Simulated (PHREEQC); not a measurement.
Predominance of As at 10 °C: total As 1e-05 mol/kgw, P 0.00051, in an inert sodium salt; pH is set by adding NaOH or an inert acid, and the ionic strength runs from 0.0026 to 0.12 mol/kgw over the map. No CO2 enters from the air. The second axis is pe, inside the stability field of water, with full redox equilibrium. Only these solids could form: Arsenolite, As_native.  Each point names the form that holds most of the As.

Equilibrium calculation in PHREEQC: ion-association model, wateq4f.dat.

### Question
Which form predominates at each of these points? (1) pH 1, pe 12 (Eh 0.67 V); (2) pH 13, pe 7 (Eh 0.39 V); (3) pH 5, pe 8 (Eh 0.45 V); (4) pH 13, pe -3 (Eh -0.17 V); (5) pH 1, pe 0 (Eh 0.00 V); (6) pH 4, pe 11 (Eh 0.62 V).

### Answer
(1) H3AsO4 (aq); (2) AsO4-3; (3) H2AsO4-; (4) AsO4-3; (5) As_native (solid); (6) H2AsO4-.

Phases and species missing from the database can't appear, and slow reactions may keep a real system off this map. H3PO4, which wateq4f.dat lacks, is added to it with the constant of phreeqc.dat. Constants without temperature data keep their 25 °C values here.
